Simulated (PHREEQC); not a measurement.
PHREEQC input (ion-association model, wateq4f.dat):

```
SOLUTION 1
  temp 25
  units mmol/kgw
  pH 2.81
  pe 11.4
  Na 2.64
  K 0.412
  Ca 2.6
  Mg 0.335
  Cl 0.666
  S(6) 5.73
  N(5) 0.000908
  Fe(3) 0.00873
  Ba 0.0108
  O(0) 0.0282
  Sr 0.00475
END
```

Output (species under 1e-12 mol/kgw left out):

```
Initial solution 1.

-----------------------------Solution composition------------------------------

	Elements           Molality       Moles

	Ba                1.080e-05   1.080e-05
	Ca                2.600e-03   2.600e-03
	Cl                6.660e-04   6.660e-04
	Fe(3)             8.730e-06   8.730e-06
	K                 4.120e-04   4.120e-04
	Mg                3.350e-04   3.350e-04
	N(5)              9.080e-07   9.080e-07
	Na                2.640e-03   2.640e-03
	O(0)              2.820e-05   2.820e-05
	S(6)              5.730e-03   5.730e-03
	Sr                4.750e-06   4.750e-06

----------------------------Description of solution----------------------------

                                       pH  =   2.810
                                       pe  =  11.400
                        Activity of water  =   1.000
                 Ionic strength (mol/kgw)  =   1.629e-02
                       Mass of water (kg)  =   1.000e+00
                 Total alkalinity (eq/kg)  =  -2.213e-03
                       Temperature (°C)  =  25.00
                  Electrical balance (eq)  =  -9.518e-04
 Percent error, 100*(Cat-|An|)/(Cat+|An|)  =  -4.94
                               Iterations  =   5
                                  Total H  = 1.110146e+02
                                  Total O  = 5.552917e+01

---------------------------------Redox couples---------------------------------

	Redox couple             pe  Eh (volts)

	O(-2)/O(0)          17.4978      1.0351

----------------------------Distribution of species----------------------------

                                               Log       Log       Log    mole V
   Species          Molality    Activity  Molality  Activity     Gamma  cm³/mol

   H+              1.727e-03   1.549e-03    -2.763    -2.810    -0.047      0.00
   OH-             7.364e-12   6.462e-12   -11.133   -11.190    -0.057     (0)
   H2O             5.551e+01   9.998e-01     1.744    -0.000     0.000     18.07
Ba            1.080e-05
   Ba+2            5.915e-06   3.603e-06    -5.228    -5.443    -0.215     (0)
   BaSO4           4.885e-06   4.903e-06    -5.311    -5.309     0.002     (0)
Ca            2.600e-03
   Ca+2            1.949e-03   1.194e-03    -2.710    -2.923    -0.213     (0)
   CaSO4           6.447e-04   6.471e-04    -3.191    -3.189     0.002     (0)
   CaHSO4+         6.668e-06   5.872e-06    -5.176    -5.231    -0.055     (0)
Cl            6.660e-04
   Cl-             6.660e-04   5.847e-04    -3.177    -3.233    -0.057     (0)
   FeCl+2          5.447e-09   3.318e-09    -8.264    -8.479    -0.215     (0)
   FeCl2+          9.842e-12   8.667e-12   -11.007   -11.062    -0.055     (0)
Fe(3)         8.730e-06
   FeSO4+          6.333e-06   5.595e-06    -5.198    -5.252    -0.054     (0)
   FeOH+2          1.286e-06   7.832e-07    -5.891    -6.106    -0.215     (0)
   Fe+3            5.004e-07   1.879e-07    -6.301    -6.726    -0.425     (0)
   Fe(SO4)2-       3.774e-07   3.324e-07    -6.423    -6.478    -0.055     (0)
   Fe(OH)2+        1.892e-07   1.674e-07    -6.723    -6.776    -0.053     (0)
   FeHSO4+2        3.859e-08   2.320e-08    -7.413    -7.634    -0.221     (0)
   FeCl+2          5.447e-09   3.318e-09    -8.264    -8.479    -0.215     (0)
   Fe2(OH)2+4      1.263e-10   1.651e-11    -9.898   -10.782    -0.884     (0)
   Fe(OH)3         1.387e-11   1.392e-11   -10.858   -10.856     0.002     (0)
   FeCl2+          9.842e-12   8.667e-12   -11.007   -11.062    -0.055     (0)
K             4.120e-04
   K+              4.043e-04   3.550e-04    -3.393    -3.450    -0.057     (0)
   KSO4-           7.654e-06   6.773e-06    -5.116    -5.169    -0.053     (0)
Mg            3.350e-04
   Mg+2            2.406e-04   1.489e-04    -3.619    -3.827    -0.208     (0)
   MgSO4           9.443e-05   9.478e-05    -4.025    -4.023     0.002     (0)
N(5)          9.080e-07
   NO3-            9.080e-07   7.948e-07    -6.042    -6.100    -0.058     (0)
Na            2.640e-03
   Na+             2.605e-03   2.297e-03    -2.584    -2.639    -0.055     (0)
   NaSO4-          3.533e-05   3.126e-05    -4.452    -4.505    -0.053     (0)
O(0)          2.820e-05
   O2              1.410e-05   1.415e-05    -4.851    -4.849     0.002     (0)
S(6)          5.730e-03
   SO4-2           4.464e-03   2.715e-03    -2.350    -2.566    -0.216     (0)
   CaSO4           6.447e-04   6.471e-04    -3.191    -3.189     0.002     (0)
   HSO4-           4.638e-04   4.089e-04    -3.334    -3.388    -0.055     (0)
   MgSO4           9.443e-05   9.478e-05    -4.025    -4.023     0.002     (0)
   NaSO4-          3.533e-05   3.126e-05    -4.452    -4.505    -0.053     (0)
   KSO4-           7.654e-06   6.773e-06    -5.116    -5.169    -0.053     (0)
   CaHSO4+         6.668e-06   5.872e-06    -5.176    -5.231    -0.055     (0)
   FeSO4+          6.333e-06   5.595e-06    -5.198    -5.252    -0.054     (0)
   BaSO4           4.885e-06   4.903e-06    -5.311    -5.309     0.002     (0)
   SrSO4           1.163e-06   1.167e-06    -5.934    -5.933     0.002     (0)
   Fe(SO4)2-       3.774e-07   3.324e-07    -6.423    -6.478    -0.055     (0)
   FeHSO4+2        3.859e-08   2.320e-08    -7.413    -7.634    -0.221     (0)
Sr            4.750e-06
   Sr+2            3.587e-06   2.205e-06    -5.445    -5.657    -0.211     (0)
   SrSO4           1.163e-06   1.167e-06    -5.934    -5.933     0.002     (0)

------------------------------Saturation indices-------------------------------

  Phase               SI** log IAP   log K(298 K,   1 atm)

  Barite            1.96     -8.01   -9.97  BaSO4
  Brucite         -15.05      1.79   16.84  Mg(OH)2
  Celestite        -1.59     -8.22   -6.63  SrSO4
  Epsomite         -4.25     -6.39   -2.14  MgSO4:7H2O
  Fe(OH)2.7Cl.3     2.93     -0.11   -3.04  Fe(OH)2.7Cl0.3
  Fe(OH)3(a)       -3.19      1.70    4.89  Fe(OH)3
  Goethite          2.70      1.70   -1.00  FeOOH
  Gypsum           -0.91     -5.49   -4.58  CaSO4:2H2O
  H2(g)           -28.42    -31.57   -3.15  H2
  H2O(g)           -1.51     -0.00    1.51  H2O
  Halite           -7.45     -5.87    1.58  NaCl
  Hematite          7.42      3.41   -4.01  Fe2O3
  Jarosite(ss)     -1.92    -11.75   -9.83  (K0.77Na0.03H0.2)Fe3(SO4)2(OH)6
  Jarosite-K       -2.69    -11.90   -9.21  KFe3(SO4)2(OH)6
  Jarosite-Na      -5.81    -11.09   -5.28  NaFe3(SO4)2(OH)6
  JarositeH        -5.87    -11.26   -5.39  (H3O)Fe3(SO4)2(OH)6
  Maghemite        -2.98      3.41    6.39  Fe2O3
  Mirabilite       -6.73     -7.84   -1.11  Na2SO4:10H2O
  O2(g)            -1.96     -4.85   -2.89  O2
  Portlandite     -20.10      2.70   22.80  Ca(OH)2
  Thenardite       -7.66     -7.84   -0.18  Na2SO4

**For a gas, SI = log10(fugacity). Fugacity = pressure * phi / 1 atm.
  For ideal gases, phi = 1.
```

Precipitation was switched off in this run. Saturation is exceeded, for instance for Barite, Hematite (slow to form); the values hold only as long as no solid forms. Species that the database lacks are ignored. Rows of some solids may be left out of the saturation table.
